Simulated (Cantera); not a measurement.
A closed system holds: 1 mol SiC, a varied amount of CO₂, 5.2 mol H₂, at 0.00133 bar.

Cantera equilibrium calculation (NASA polynomials, part measured and part estimated; ideal gas, pure solids and liquids). Candidate condensed phases: C, C₆H₆, C₇H₈, C₈H₁₈, H₂O, Si, SiC, SiO₂; 123 gas species. Mutual solubility and eutectic melting of coexisting phases are not modelled. The tables hold silica as quartz up to 1696 K and as liquid above; real silica turns to tridymite and cristobalite and melts near 1996 K. The numbers say what is thermodynamically allowed, not how fast it happens.

Question: What condenses at these points (T in K, n(CO₂) in mol): (1123, 0.93); (1123, 1.4); (1223, 0.27); (1523, 0.49); (1223, 1.2); (1723, 1.2); (1323, 0.93)?

Answer: 
```csv
T (K),n(CO₂) in mol,condensed phases,Si condensed (%)
1123,0.93,C + SiC + SiO₂,100.0
1123,1.4,C + SiO₂,100.0
1223,0.27,SiC + SiO₂,100.0
1523,0.49,SiC,75.5
1223,1.2,C + SiC + SiO₂,100.0
1723,1.2,SiC,40.0
1323,0.93,SiC + SiO₂,99.4
```
